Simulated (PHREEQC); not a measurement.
Predominance of Ag at 25 °C: total Ag 3e-05 mol/kgw, in an inert sodium salt; pH is set by adding NaOH or an inert acid, and the ionic strength runs from 0.10 to 0.24 mol/kgw over the map. No CO2 enters from the air. The second axis is pe, inside the stability field of water, with full redox equilibrium. The run lets Ag2O, AgMetal precipitate or redissolve, and no other solid.  Each point names the form that holds most of the Ag.

Model: ion-association model, wateq4f.dat, run in PHREEQC.

Problem. Which form predominates at each of these points? (1) pH 4, pe 13 (Eh 0.77 V); (2) pH 12, pe 0 (Eh 0.00 V); (3) pH 3, pe 2 (Eh 0.12 V); (4) pH 5, pe 13 (Eh 0.77 V).

Solution. (1) Ag+; (2) AgMetal (solid); (3) AgMetal (solid); (4) Ag+.

Phases and species missing from the database can't appear, and slow reactions may keep a real system off this map.
